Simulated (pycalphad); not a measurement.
Computed with pycalphad from the COST 507 light-alloy database (1999), at 1 atm. The database dates from 1999; later assessments differ in places, in temperatures and in the compounds included. Amounts are mole fractions of atoms. Kinetics are ignored, which matters at the lower temperatures.

**Question.** Give the equilibrium state of Ti-23.53Si (wt.%) at 227 °C.

**Answer.** 
```
T = 500.00 K, P = 101325 Pa, N = 1 mol of atoms
G = -81730 J/mol, H = -62188 J/mol, S = 39.08 J/(mol K)  (SER reference)
chemical potentials (J/mol): Ti -20087, Si -199281
phase             fraction      x(Ti)      x(Si)
SI3TI5              0.7522     0.6250     0.3750
SITI3               0.2478     0.7500     0.2500
```

**Question.** Give the equilibrium state of Ti-23.53Si (wt.%) at 1227 °C.

**Answer.** SI3TI5, fraction 0.956, with 24.7 Si wt.%; BCC_A2, fraction 0.044, with 2.4 Si wt.%.

Database names, with the compositions (at.%) that they take in these runs: SI3TI5: Ti 63 Si 36; SITI3: Ti 75 Si 25. BCC_A2 is bcc.
